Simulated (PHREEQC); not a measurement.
PHREEQC input (ion-association model, phreeqc.dat):

```
SOLUTION 1
  temp 25
  units mmol/kgw
  pH 7 charge
  Cl 11.8
  Mg 5.9
END
USE solution 1
INCREMENTAL_REACTIONS true
KINETICS 1
  Pyrite
    -m0 0.046
    -parms 0.5 0.67 0.5 -0.11
  -steps 60000 35100 55900 88000 140000 221000 351000 559000 880000 1.4e+06 2.21e+06 3.51e+06 5.59e+06 8.8e+06 1.4e+07 2.21e+07
  -cvode true
EQUILIBRIUM_PHASES 1
  O2(g) -0.68 10
SELECTED_OUTPUT 1
  -reset false
  -pH true
  -pe true
  -ionic_strength true
  -water true
  -kinetic_reactants Pyrite
  -totals Cl Fe Mg S Fe(2) Fe(3) S(-2) S(6)
  -molalities H+ Mg+2 Fe+2 Cl- SO4-2 OH- O2 HSO4- S-2 HS-
    H2S MgOH+ MgSO4 FeOH+ Fe(OH)3- FeCl+ FeSO4 FeHSO4+ Fe(HS)2 Fe(HS)3-
    Fe+3 FeOH+2 Fe(OH)2+ Fe(OH)3 Fe(OH)4- Fe(OH)2 Fe2(OH)2+4 Fe3(OH)4+5 FeCl+2 FeCl2+
    FeCl3 FeSO4+ FeHSO4+2 Fe(SO4)2-
  -saturation_indices Pyrite Fe(OH)3(a)
PRINT
  -reset false
END
```

Selected output (columns that matter, 16 of 16 rows; time (s) added in front):

```
time (s)	pH	mu	Fe	Mg	S	m_H+	m_Mg+2	m_Cl-	m_SO4-2	m_OH-	si_Pyrite	si_Fe(OH)3(a)	k_Pyrite	dk_Pyrite
60000	5.0212	0.017712	3.5862e-06	0.0059	7.1724e-06	1.0654e-05	0.0058976	0.0118	4.7756e-06	1.2167e-09	-236.61	0.2768	0.045996	-3.5862e-06
95100	4.8441	0.017718	5.4357e-06	0.0059	1.0871e-05	1.6016e-05	0.0058964	0.0118	7.2378e-06	8.0937e-10	-235.54	0.2732	0.045995	-1.8495e-06
151000	4.6674	0.017728	8.2534e-06	0.0059	1.6507e-05	2.4059e-05	0.0058945	0.0118	1.0988e-05	5.3884e-10	-234.48	0.266	0.045992	-2.8177e-06
239000	4.4935	0.017743	1.2499e-05	0.0059	2.4998e-05	3.5914e-05	0.0058917	0.0118	1.6637e-05	3.61e-10	-233.44	0.2544	0.045988	-4.2457e-06
379000	4.3208	0.017767	1.8968e-05	0.0059	3.7937e-05	5.345e-05	0.0058874	0.0118	2.524e-05	2.4259e-10	-232.4	0.237	0.045981	-6.4692e-06
600000	4.1514	0.017803	2.8747e-05	0.0059	5.7495e-05	7.8951e-05	0.0058809	0.0118	3.8233e-05	1.6427e-10	-231.39	0.2122	0.045971	-9.7791e-06
951000	3.9848	0.01786	4.3619e-05	0.0059	8.7239e-05	0.0001159	0.0058712	0.0118	5.7961e-05	1.1194e-10	-230.4	0.178	0.045956	-1.4872e-05
1.51e+06	3.8209	0.017951	6.6322e-05	0.0059	0.00013264	0.00016908	0.0058565	0.0118	8.7976e-05	7.6767e-11	-229.42	0.1322	0.045934	-2.2702e-05
2.39e+06	3.6617	0.018092	0.00010061	0.0059	0.00020122	0.000244	0.0058346	0.0118	0.00013299	5.3238e-11	-228.49	0.073	0.045899	-3.4288e-05
3.79e+06	3.5061	0.018313	0.00015299	0.0059	0.00030598	0.00034931	0.0058024	0.011799	0.00020071	3.7233e-11	-227.59	-0.0021	0.045847	-5.238e-05
6e+06	3.3562	0.018653	0.00023246	0.0059	0.00046492	0.0004936	0.0057562	0.011797	0.00030039	2.6397e-11	-226.73	-0.0942	0.045768	-7.947e-05
9.51e+06	3.2126	0.01916	0.00035388	0.0059001	0.00070776	0.00068792	0.0056919	0.011794	0.00044465	1.8992e-11	-225.93	-0.2054	0.045646	-0.00012142
1.51e+07	3.0758	0.019889	0.00054005	0.0059001	0.0010801	0.00094407	0.0056059	0.011788	0.00064808	1.3892e-11	-225.2	-0.3379	0.04546	-0.00018617
2.39e+07	2.9466	0.020886	0.00082236	0.0059001	0.0016447	0.0012737	0.0054971	0.01178	0.00092468	1.0349e-11	-224.54	-0.493	0.045178	-0.0002823
3.79e+07	2.8211	0.022227	0.0012548	0.0059001	0.0025096	0.0017048	0.0053623	0.011768	0.0013	7.782e-12	-223.94	-0.677	0.044745	-0.00043242
6e+07	2.6969	0.024008	0.0019105	0.0059002	0.003821	0.0022766	0.0052	0.011754	0.0018058	5.8757e-12	-223.39	-0.8939	0.04409	-0.00065569
```

Along this series the solution becomes supersaturated in solids that the run did not let form, among them Fe(OH)3(a). Species that the database lacks are ignored.
